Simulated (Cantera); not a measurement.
Standard-state values (1 bar) from the NASA 1993 polynomials, evaluated with Cantera. Values are per mole of reaction as written; species without (g) are pure solids or liquids, kept so even where they would boil at 1 bar.

### Question
Between 300 and 1048 K, where is each reaction favourable under standard conditions?
- 2 Ta2O5 + 2 CH3OH(g) → C2H4(g) + 4 TaO2(g) + 2 H2O2(g)

### Answer
- 2 Ta2O5 + 2 CH3OH(g) → C2H4(g) + 4 TaO2(g) + 2 H2O2(g): ΔG° is 3157 kJ at 300 K and 2416 kJ at 1048 K; it stays positive (K < 1). ΔH° is 3410 kJ and ΔS° 948 J/K at 1048 K.
